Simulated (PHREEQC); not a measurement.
0.1 mol of Barite (BaSO4) is brought to equilibrium with 1 kg of water holding 100 mmol/kgw NaCl, at 25 °C, the pH being set by adding NaOH or HCl. Oxygen alone is held at its pressure in air (log pO2 = -0.68). CO2 from the air is kept out. Only these solids could form: Barite, Mirabilite.

Computed with PHREEQC (ion-association model, wateq4f.dat).

Predict HSO4- (mol/kgw) at pH = 2.83, 5.33, 7.83, 12.


```tsv
pH	HSO4- (mol/kgw)
2.83	1.71e-6
5.33	5.54e-9
7.83	1.75e-11
12	0
```
